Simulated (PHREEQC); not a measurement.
PHREEQC input (ion-association model, phreeqc.dat):

```
SOLUTION 1
  temp 25
  units mol/kgw
  pH 7 charge
  N(5) 0.004
  Cl 4.4e-05
  Na 4.4e-05
END
```

Output:

```
Initial solution 1.

-----------------------------Solution composition------------------------------

	Elements           Molality       Moles

	Cl                4.400e-05   4.400e-05
	N(5)              4.000e-03   4.000e-03
	Na                4.400e-05   4.400e-05

----------------------------Description of solution----------------------------

                                       pH  =   2.425      Charge balance
                                       pe  =   4.000
    Specific Conductance (µS/cm,  25°C)  = 1611
                        Density (g/cm³)  =   0.99718
                               Volume (L)  =   1.00308
                        Activity of water  =   1.000
                 Ionic strength (mol/kgw)  =   4.044e-03
                       Mass of water (kg)  =   1.000e+00
                 Total alkalinity (eq/kg)  =  -4.000e-03
                       Temperature (°C)  =  25.00
                  Electrical balance (eq)  =  -1.978e-18
 Percent error, 100*(Cat-|An|)/(Cat+|An|)  =  -0.00
                               Iterations  =   9
                                  Total H  = 1.110164e+02
                                  Total O  = 5.551822e+01

----------------------------Distribution of species----------------------------

                                               Log       Log       Log    mole V
   Species          Molality    Activity  Molality  Activity     Gamma  cm³/mol

   H+              4.000e-03   3.756e-03    -2.398    -2.425    -0.027      0.00
   OH-             2.888e-12   2.694e-12   -11.539   -11.570    -0.030     -4.07
   H2O             5.551e+01   9.999e-01     1.744    -0.000     0.000     18.07
Cl            4.400e-05
   Cl-             4.400e-05   4.106e-05    -4.357    -4.387    -0.030     18.10
H(0)          1.996e-16
   H2              9.980e-17   9.989e-17   -16.001   -16.000     0.000     28.61
N(5)          4.000e-03
   NO3-            4.000e-03   3.729e-03    -2.398    -2.428    -0.031     29.52
Na            4.400e-05
   Na+             4.400e-05   4.111e-05    -4.357    -4.386    -0.030     -1.43
   NaOH            1.106e-26   1.107e-26   -25.956   -25.956     0.000     (0)
O(0)          0.000e+00
   O2              0.000e+00   0.000e+00   -60.380   -60.379     0.000     30.40

------------------------------Saturation indices-------------------------------

  Phase               SI** log IAP   log K(298 K,   1 atm)

  H2(g)           -12.90    -16.00   -3.10  H2
  H2O(g)           -1.50     -0.00    1.50  H2O
  Halite          -10.34     -8.77    1.57  NaCl
  O2(g)           -57.49    -60.38   -2.89  O2

**For a gas, SI = log10(fugacity). Fugacity = pressure * phi / 1 atm.
  For ideal gases, phi = 1.
```

No solid was allowed to form. Rows of some solids may be left out of the saturation table. The pe isn't typed and stays at its default of 4, so the indices of metals, sulfur and redox gases mean little.
